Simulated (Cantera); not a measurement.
Charge: 1 mol TiN, 1.9 mol O2, equilibrated at 1973 K and 2.10 Torr.

Method: chemical equilibrium by Gibbs-energy minimisation in Cantera with the NASA 1993 tables (ideal gas, pure condensed phases). Candidate condensed phases: Ti, TiN, TiO, TiO2, Ti2O3, Ti3O5, Ti4O7; 12 gas species. Kinetics and transport are ignored.

Base state: O2 0.632, N2 0.352, NO 0.00823, O 0.00815, TiO2 4.68e-5 (mole fractions); condensed: TiO2(rutile).

**Question.** What changes in the equilibrium state with this change: pressure from 2.10 Torr to 0.0210 Torr?

**Answer.** 
| species | before | after |
|---|---|---|
| O2 | 0.632 | 0.572 |
| N2 | 0.352 | 0.338 |
| O | 0.00815 | 0.0775 |
| TiO2 | 4.68e-5 | 0.00468 |
| NO | 0.00823 | 0.00768 |
| TiO2(rutile), mol | 1.000 | 0.993 |
